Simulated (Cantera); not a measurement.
What does this Cantera script print?

```python
import numpy as np
import cantera as ct

gas_names = """
    C CCL CCL2 CCL3 CCL4 CH CHCL CHCL3 CH2 CH2CL2 CH3 CH3CL CH4 C2 C2CL2 C2CL4 C2CL6 C2H C2HCL
    C2H2,acetylene C2H2,vinylidene C2H3,vinyl C2H4 C2H5 C2H6 C3 C3H3,propargyl C3H4,allene C3H4,propyne
    C3H4,cyclo- C3H5,allyl C3H6,propylene C3H6,cyclo- C3H7,n-propyl C3H7,i-propyl C3H8 C4 C4H2
    C4H4,1,3-cyclo- C4H6,butadiene C4H6,2-butyne C4H6,cyclo- C4H8,1-butene C4H8,cis2-buten
    C4H8,tr2-butene C4H8,isobutene C4H8,cyclo- C4H9,n-butyl C4H9,i-butyl C4H9,s-butyl C4H9,t-butyl
    C4H10,isobutane C4H10,n-butane C5 C5H6,1,3cyclo- C5H8,cyclo- C5H10,1-pentene C5H10,cyclo-
    C5H11,pentyl C5H11,t-pentyl C5H12,n-pentane C5H12,i-pentane CH3C(CH3)2CH3 C6H2 C6H5,phenyl C6H6
    C6H10,cyclo- C6H12,1-hexene C6H12,cyclo- C6H13,n-hexyl C7H7,benzyl C7H8 C7H14,1-heptene
    C7H15,n-heptyl C7H16,n-heptane C8H8,styrene C8H10,ethylbenz C8H16,1-octene C8H17,n-octyl
    C8H18,isooctane C8H18,n-octane C9H19,n-nonyl C10H8,naphthale C10H21,n-decyl C12H9,o-bipheny
    C12H10,bipheny CL CL2 H HCL H2 Si SiC SiC2 SiC4H12 SiCL SiCL2 SiCL3 SiCL4 SiH SiHCL3 SiH2 SiH2CL2
    SiH3 SiH3CL SiH4 Si2 Si2C Si3
""".split()
cond_names = """
    C(gr) C6H6(L) C7H8(L) C8H18(L),n-octa Si(cr) Si(L) SiC(b)
""".split()


def load(file, names, dense=False):
    # The tables refer to 1 bar. Condensed volumes are neglected.
    table = {s.name: s for s in ct.Species.list_from_file(file)}
    out = []
    for n in names:
        d = dict(table[n].input_data)
        d["thermo"] = dict(d["thermo"], **{"reference-pressure": 1e5})
        if dense:
            d["equation-of-state"] = {"model": "constant-volume", "density": "1e6 g/cm^3"}
        out.append(ct.Species.from_dict(d))
    return out


gas = ct.Solution(thermo="ideal-gas", species=load("nasa_gas.yaml", gas_names))
cond = {s.name: ct.Solution(thermo="fixed-stoichiometry", species=[s], name=s.name)
        for s in load("nasa_condensed.yaml", cond_names, dense=True)}
atoms = {
    'SiCl4': {'Si': 1, 'CL': 4},
    'C2H2': {'C': 2, 'H': 2},
    'H2': {'H': 2},
}
top_T = {'C(gr)': 4500, 'SiC(b)': 3050}  # K; cautious upper limits of use, not melting points


def equilibrate(T, P, feed):
    n = {}
    for name, mol in feed.items():
        for a, k in atoms[name].items():
            n[a] = n.get(a, 0.0) + k * mol
    gas.TPX = T, P, n
    mass = sum(n.values()) * gas.mean_molecular_weight
    gas.equilibrate("TP")
    valid = [c for c in cond.values() if c.min_temp <= T <= top_T.get(c.name, c.max_temp)]
    mix = ct.Mixture([(gas, mass / gas.mean_molecular_weight)] + [(c, 0.0) for c in valid])
    mix.T, mix.P = T, P
    mix.equilibrate("TP", solver="vcs", rtol=1e-11, max_steps=5000)
    return mix


results = []
feed = {'SiCl4': 1, 'C2H2': 0.074, 'H2': 780}  # mol
T = 2125  # K
P = 13332.2  # Pa
mix = equilibrate(T, P, feed)
results.append((T, P, feed, dict(zip(mix.species_names, mix.species_moles))))
print(gas.report(threshold=1e-06))
for i in range(1, mix.n_phases):
    print(f"{mix.phase(i).name:16s} {mix.phase_moles(i):12.5e} mol")
```

Result:

```
       temperature   2125 K
          pressure   13332 Pa
           density   0.0016708 kg/m^3
  mean mol. weight   2.2141 kg/kmol
   phase of matter   gas

                          1 kg             1 kmol
                     ---------------   ---------------
          enthalpy        2.6768e+07        5.9268e+07  J
   internal energy        1.8788e+07          4.16e+07  J
           entropy             93995        2.0812e+05  J/K
    Gibbs function       -1.7297e+08       -3.8298e+08  J
 heat capacity c_p             15569             34473  J/K
 heat capacity c_v             11814             26158  J/K

                      mass frac. Y      mole frac. X     chem. pot. / RT
                     ---------------   ---------------   ---------------
               CH3        7.4792e-06        1.1014e-06           -37.415
               CH4        4.1004e-05        5.6591e-06           -48.269
    C2H2,acetylene        0.00038534        3.2767e-05           -31.417
                CL        0.00058436        3.6498e-05           -28.206
                 H         0.0044912         0.0098651           -10.853
               HCL          0.081694         0.0049614           -39.059
                H2            0.8959           0.98395           -21.707
                Si         0.0099214        0.00078217           -6.7377
              SiC2        2.6151e-05        1.1112e-06           -16.449
              SiCL        0.00069103        2.4082e-05           -34.944
             SiCL2         0.0014002        3.1319e-05            -63.15
               SiH         0.0019159        0.00014581           -17.591
              SiH2         0.0016649        0.00012247           -28.444
               Si2        0.00016385        6.4589e-06           -13.475
              Si2C         0.0010821        3.5142e-05           -18.331
     [  +94 minor]        3.5193e-05        1.1051e-06

C(gr)             0.00000e+00 mol
Si(L)             0.00000e+00 mol
SiC(b)            6.16609e-02 mol
```

Equilibrium computed with Cantera from the NASA thermochemical tables; the gas is ideal and each condensed phase is pure. The tables' values for SiCl are old estimates; treat these amounts as uncertain. Gases not in the tables: Si2H6 and higher silanes.
